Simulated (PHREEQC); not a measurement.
Acid mine or pickling water (model solution)

Synthetic water in mg/L, 25 °C, pH 2.96, pe 9.2:

```json
[
 {"constituent": "Na", "mg/L": "40.2"},
 {"constituent": "K", "mg/L": "0.0296"},
 {"constituent": "Ca", "mg/L": "45.1"},
 {"constituent": "Mg", "mg/L": "21.6"},
 {"constituent": "Cl", "mg/L": "55.1"},
 {"constituent": "S(6) as SO4", "mg/L": "307"},
 {"constituent": "Zn", "mg/L": "0.856"},
 {"constituent": "Ba", "mg/L": "1.91"},
 {"constituent": "B", "mg/L": "0.0536"}
]
```

Na is adjusted to close the charge balance.
Valence states are taken as typed.

Model: ion-association model, wateq4f.dat, run in PHREEQC.

```yaml
ionic_strength: 0.0112 mol/kgw
total_alkalinity: -1.41 meq/kg
```

```
species  molality  activity   log γ
-------  --------  --------  ------
SO4-2     0.00258   0.00169  -0.184
Na+       0.00244   0.00219  -0.046
Cl-       0.00155   0.00139  -0.048
H+        0.00120   0.00110  -0.041
Ca+2     0.000921  0.000606  -0.182
Mg+2     0.000705  0.000467  -0.179
CaSO4    0.000204  0.000204   0.001
HSO4-    0.000200  0.000180  -0.047
MgSO4    0.000184  0.000185   0.001
NaSO4-    2.06e-5   1.85e-5  -0.045
Zn+2      1.03e-5   6.84e-6  -0.178
Ba+2      8.96e-6   5.87e-6  -0.184
H3BO3     4.96e-6   4.97e-6   0.001
```

This is a speciation only: nothing precipitates in the calculation. The solution is supersaturated, for example in Barite, so a real one may precipitate; this is no full list. Complexes and solids missing from the database can't appear.
